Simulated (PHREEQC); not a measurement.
Part of a PHREEQC output (ion-association model, wateq4f.dat) (species under 1e-09 mol/kgw left out):

```
Initial solution 1.

-----------------------------Solution composition------------------------------

	Elements           Molality       Moles

	B                 4.600e-02   4.600e-02
	Cu(2)             6.000e-02   6.000e-02
	F                 1.840e-01   1.840e-01
	N(5)              7.400e-02   7.400e-02
	P                 2.500e-03   2.500e-03

----------------------------Description of solution----------------------------

                                       pH  =   2.631      Charge balance
                                       pe  =   4.000
                        Activity of water  =   0.997
                 Ionic strength (mol/kgw)  =   1.810e-01
                       Mass of water (kg)  =   1.000e+00
                 Total alkalinity (eq/kg)  =  -1.405e-01
                       Temperature (°C)  =  60.00
                  Electrical balance (eq)  =  -4.426e-13
 Percent error, 100*(Cat-|An|)/(Cat+|An|)  =  -0.00
                               Iterations  =   9
                                  Total H  = 1.110436e+02
                                  Total O  = 5.575007e+01

----------------------------Distribution of species----------------------------

                                               Log       Log       Log    mole V
   Species          Molality    Activity  Molality  Activity     Gamma  cm³/mol

   H+              2.956e-03   2.338e-03    -2.529    -2.631    -0.102      0.00
   H2O             5.551e+01   9.966e-01     1.744    -0.001     0.000     18.32
B             4.600e-02
   BF4-            3.984e-02   2.685e-02    -1.400    -1.571    -0.171     (0)
   BF3OH-          2.726e-03   1.838e-03    -2.564    -2.736    -0.171     (0)
   H3BO3           2.254e-03   2.350e-03    -2.647    -2.629     0.018     (0)
   BF2(OH)2-       1.180e-03   7.953e-04    -2.928    -3.099    -0.171     (0)
   BF(OH)3-        3.070e-06   2.069e-06    -5.513    -5.684    -0.171     (0)
   H2BO3-          1.520e-09   1.024e-09    -8.818    -8.990    -0.171     (0)
Cu(2)         6.000e-02
   Cu+2            5.902e-02   1.862e-02    -1.229    -1.730    -0.501     (0)
   CuF+            9.776e-04   7.192e-04    -3.010    -3.143    -0.133     (0)
   Cu2(OH)2+2      2.108e-07   6.176e-08    -6.676    -7.209    -0.533     (0)
   CuOH+           1.116e-07   7.935e-08    -6.952    -7.100    -0.148     (0)
F             1.840e-01
   BF4-            3.984e-02   2.685e-02    -1.400    -1.571    -0.171     (0)
   HF              1.048e-02   1.093e-02    -1.980    -1.961     0.018     (0)
   BF3OH-          2.726e-03   1.838e-03    -2.564    -2.736    -0.171     (0)
   F-              2.277e-03   1.593e-03    -2.643    -2.798    -0.155     (0)
   BF2(OH)2-       1.180e-03   7.953e-04    -2.928    -3.099    -0.171     (0)
   CuF+            9.776e-04   7.192e-04    -3.010    -3.143    -0.133     (0)
   HF2-            1.093e-04   7.652e-05    -3.961    -4.116    -0.155     (0)
   H2F2            7.801e-05   8.133e-05    -4.108    -4.090     0.018     (0)
   BF(OH)3-        3.070e-06   2.069e-06    -5.513    -5.684    -0.171     (0)
N(5)          7.400e-02
   NO3-            7.400e-02   5.087e-02    -1.131    -1.294    -0.163     (0)
P             2.500e-03
   H2PO4-          1.846e-03   1.364e-03    -2.734    -2.865    -0.131     (0)
   H3PO4           6.543e-04   6.821e-04    -3.184    -3.166     0.018     (0)
   HPO4-2          1.507e-07   4.317e-08    -6.822    -7.365    -0.543     (0)

------------------------------Saturation indices-------------------------------

  Phase               SI** log IAP   log K(333 K,   1 atm)

  Cu(OH)2          -3.94      3.53    7.47  Cu(OH)2
  Cu2(OH)3NO3      -4.77      3.14    7.90  Cu2(OH)3NO3
  Cu3(PO4)2        -1.96    -38.81  -36.85  Cu3(PO4)2
  Cu3(PO4)2:3H2O   -3.69    -38.81  -35.12  Cu3(PO4)2:3H2O
  CuF2             -5.68     -7.33   -1.65  CuF2
  CuF2:2H2O        -2.50     -7.33   -4.83  CuF2:2H2O
  H2(g)           -13.26    -16.55   -3.29  H2
  H2O(g)           -0.70     -0.00    0.70  H2O
  O2(g)           -46.11    -49.18   -3.06  O2
  Tenorite         -2.92      3.53    6.45  CuO

**For a gas, SI = log10(fugacity). Fugacity = pressure * phi / 1 atm.
  For ideal gases, phi = 1.
```

What share of the Cu does its main species hold, and what mean charge does dissolved Cu carry?

Cu+2 holds 98 % of the Cu; over all its species the charge per Cu is 1.98.

This is a speciation only: nothing precipitates in the calculation. H3PO4, which wateq4f.dat lacks, is added to it with the constant of phreeqc.dat. Constants without temperature data keep their 25 °C values here. Real BF4- forms and hydrolyses slowly; the run takes it at equilibrium. The database has no phosphate complexes of Cu. Rows of some solids may be left out of the saturation table. The pe isn't typed and stays at its default of 4, so the indices of metals, sulfur and redox gases mean little. Solids whose constants lack an enthalpy keep their 25 °C log K in the table.
